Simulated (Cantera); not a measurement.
A closed system holds: 1 mol TiO₂, 1.8 mol CH₄, 0.65 mol N₂, at 2600 K and 8.90 mbar.

These are equilibrium values from Cantera (NASA tables, ideal gas, pure condensed phases), not measurements of a reactor. Candidate condensed phases: C, C₆H₆, C₇H₈, C₈H₁₈, H₂O, Ti, TiC, TiN, TiO, TiO₂, Ti₂O₃, Ti₃O₅, Ti₄O₇; 139 gas species. Kinetics and transport are ignored.

Base state: H₂ 0.333, H 0.235, CO 0.225, Ti 0.100, N₂ 0.0814, TiO 0.0250, TiO₂ 2.39e-5, H₂O 1.93e-5 (mole fractions); condensed: gas only.

Question: What changes in the equilibrium state with this change: pressure from 8.90 mbar to 0.100 bar?

Answer: 
| species | before | after |
|---|---|---|
| H₂ | 0.333 | 0.549 |
| CO | 0.225 | 0.297 |
| H | 0.235 | 0.0900 |
| Ti | 0.100 | 0.00971 |
| TiO | 0.0250 | 0.00776 |
| N₂ | 0.0814 | 0.0461 |
| H₂O | 1.93e-5 | 0.000102 |
| HCN | 9.83e-6 | 4.39e-5 |
| TiN(s), mol | 0 | 0.742 |
| TiO(l), mol | 0 | 0.152 |
Mutual solubility and eutectic melting of coexisting phases are not modelled. TiN, TiO: taken at fixed stoichiometry. Condensed phases not in the tables: solid solutions among these carbides, nitrides and lower oxides.

Question: What changes in the equilibrium state with this change: pressure from 8.90 mbar to 0.133 bar?

Answer: 
| species | before | after |
|---|---|---|
| H₂ | 0.333 | 0.563 |
| CO | 0.225 | 0.301 |
| H | 0.235 | 0.0789 |
| Ti | 0.100 | 0.00638 |
| TiO | 0.0250 | 0.00582 |
| N₂ | 0.0814 | 0.0449 |
| H₂O | 1.93e-5 | 0.000119 |
| HCN | 9.83e-6 | 5.19e-5 |
| TiO₂ | 2.39e-5 | 2.04e-5 |
| TiN(s), mol | 0 | 0.762 |
| TiO(l), mol | 0 | 0.165 |
Mutual solubility and eutectic melting of coexisting phases are not modelled. TiN, TiO: taken at fixed stoichiometry. Condensed phases not in the tables: solid solutions among these carbides, nitrides and lower oxides.
